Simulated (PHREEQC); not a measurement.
Part of a PHREEQC output (ion-association model, wateq4f.dat) (species under 1e-09 mol/kgw left out):

```
Initial solution 1.

-----------------------------Solution composition------------------------------

	Elements           Molality       Moles

	Ca                8.300e-05   8.300e-05
	Cl                4.050e-04   4.050e-04
	Mg                2.400e-03   2.400e-03
	N(5)              1.660e-04   1.660e-04
	S(6)              2.400e-03   2.400e-03
	Sr                9.400e-05   9.400e-05

----------------------------Description of solution----------------------------

                                       pH  =   3.753      Charge balance
                                       pe  =   4.000
                        Activity of water  =   1.000
                 Ionic strength (mol/kgw)  =   8.498e-03
                       Mass of water (kg)  =   1.000e+00
                 Total alkalinity (eq/kg)  =  -2.170e-04
                       Temperature (°C)  =  25.00
                  Electrical balance (eq)  =   6.971e-11
 Percent error, 100*(Cat-|An|)/(Cat+|An|)  =   0.00
                               Iterations  =   7
                                  Total H  = 1.110127e+02
                                  Total O  = 5.551631e+01

----------------------------Distribution of species----------------------------

                                               Log       Log       Log    mole V
   Species          Molality    Activity  Molality  Activity     Gamma  cm³/mol

   H+              1.921e-04   1.764e-04    -3.717    -3.753    -0.037      0.00
   H2O             5.551e+01   9.999e-01     1.744    -0.000     0.000     18.07
Ca            8.300e-05
   Ca+2            7.026e-05   4.839e-05    -4.153    -4.315    -0.162     (0)
   CaSO4           1.273e-05   1.275e-05    -4.895    -4.894     0.001     (0)
   CaHSO4+         1.451e-08   1.318e-08    -7.838    -7.880    -0.042     (0)
Cl            4.050e-04
   Cl-             4.050e-04   3.673e-04    -3.393    -3.435    -0.042     (0)
Mg            2.400e-03
   Mg+2            1.977e-03   1.369e-03    -2.704    -2.864    -0.160     (0)
   MgSO4           4.231e-04   4.239e-04    -3.374    -3.373     0.001     (0)
N(5)          1.660e-04
   NO3-            1.660e-04   1.503e-04    -3.780    -3.823    -0.043     (0)
S(6)          2.400e-03
   SO4-2           1.925e-03   1.321e-03    -2.716    -2.879    -0.164     (0)
   MgSO4           4.231e-04   4.239e-04    -3.374    -3.373     0.001     (0)
   HSO4-           2.491e-05   2.265e-05    -4.604    -4.645    -0.041     (0)
   SrSO4           1.416e-05   1.418e-05    -4.849    -4.848     0.001     (0)
   CaSO4           1.273e-05   1.275e-05    -4.895    -4.894     0.001     (0)
   CaHSO4+         1.451e-08   1.318e-08    -7.838    -7.880    -0.042     (0)
Sr            9.400e-05
   Sr+2            7.984e-05   5.509e-05    -4.098    -4.259    -0.161     (0)
   SrSO4           1.416e-05   1.418e-05    -4.849    -4.848     0.001     (0)

------------------------------Saturation indices-------------------------------

  Phase               SI** log IAP   log K(298 K,   1 atm)

  Brucite         -12.20      4.64   16.84  Mg(OH)2
  Celestite        -0.51     -7.14   -6.63  SrSO4
  Epsomite         -3.60     -5.74   -2.14  MgSO4:7H2O
  Gypsum           -2.61     -7.19   -4.58  CaSO4:2H2O
  H2(g)           -15.51    -18.66   -3.15  H2
  H2O(g)           -1.51     -0.00    1.51  H2O
  O2(g)           -52.17    -55.07   -2.89  O2
  Portlandite     -19.61      3.19   22.80  Ca(OH)2

**For a gas, SI = log10(fugacity). Fugacity = pressure * phi / 1 atm.
  For ideal gases, phi = 1.
```

**Question.** What share of the S does its main species hold, and what mean charge does dissolved S carry?

**Answer.** SO4-2 holds 80 % of the S; over all its species the charge per S is -1.61.

This is a speciation only: nothing precipitates in the calculation. Rows of some solids may be left out of the saturation table. The pe isn't typed and stays at its default of 4, so the indices of metals, sulfur and redox gases mean little.
